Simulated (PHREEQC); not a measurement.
Solution (25 °C): 34 mmol/kgw K2CO3, 0.0017 mmol/kgw H4SiO4 and 0.0185 mmol/kgw KH2PO4. Closed to the air; pH follows from the charge balance.

Model: ion-association model, wateq4f.dat, run in PHREEQC.

### Question
Give the saturation index SI = log(IAP/K) of SiO2(a) (SiO2), Quartz (SiO2), Chalcedony (SiO2), before anything precipitates. Which could form?

### Answer
SiO2(a) -4.56; Quartz -3.29; Chalcedony -3.72. All of them are undersaturated. (pH 11.20.)

H3PO4, which wateq4f.dat lacks, is added to it with the constant of phreeqc.dat.
